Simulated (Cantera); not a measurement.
What does this Cantera script print?

```python
import numpy as np
import cantera as ct

gas_names = """
    O3 CL2 TiO
""".split()
cond_names = """
    TiCL2(s)
""".split()


# ... load() reads the species with a 1 bar reference pressure and builds the phases ...
species = {s.name: s for s in load("nasa_gas.yaml", gas_names) + load("nasa_condensed.yaml", cond_names)}
# Each term lists the table entries of one substance; the one whose range holds T is used.
reactions = {
    '3 TiCl2 + O3(g) = 3 Cl2(g) + 3 TiO(g)':
        [(-3, ['TiCL2(s)']), (-1, ['O3']), (3, ['CL2']), (3, ['TiO'])],
}


def pick(names, T):
    return next(species[n] for n in names if species[n].thermo.min_temp <= T <= species[n].thermo.max_temp)


results = []
for label, terms in reactions.items():
    print(label)
    print("     T/K   dH/kJ  dS/(J/K)   dG/kJ   log10 K")
    for T in [300, 775, 825, 875, 925, 975, 1025]:
        used = [(nu, pick(names, T)) for nu, names in terms]
        dH = sum(nu * s.thermo.h(T) for nu, s in used) / 1e6
        dS = sum(nu * s.thermo.s(T) for nu, s in used) / 1e3
        dG = dH - T * dS / 1e3
        logK = -dG * 1e6 / (ct.gas_constant * T * np.log(10))
        results.append((label, T, dH, dS, dG, logK, [s.name for _, s in used]))
        print(f"{T:8g} {dH:8.1f} {dS:8.1f} {dG:8.1f} {logK:8.2f}")
```

It prints:

```
3 TiCl2 + O3(g) = 3 Cl2(g) + 3 TiO(g)
     T/K   dH/kJ  dS/(J/K)   dG/kJ   log10 K
     300   1567.7    868.4   1307.2  -227.61
     775   1537.4    809.7    909.9   -61.32
     825   1533.6    804.9    869.5   -55.05
     875   1529.6    800.2    829.4   -49.51
     925   1525.4    795.6    789.5   -44.58
     975   1521.2    791.2    749.8   -40.17
    1025   1516.8    786.7    710.4   -36.20
```

Cantera with NASA thermochemical tables; ideal gases at 1 bar, condensed phases pure. Condensed species are held in their standard states even where they would react or evaporate.
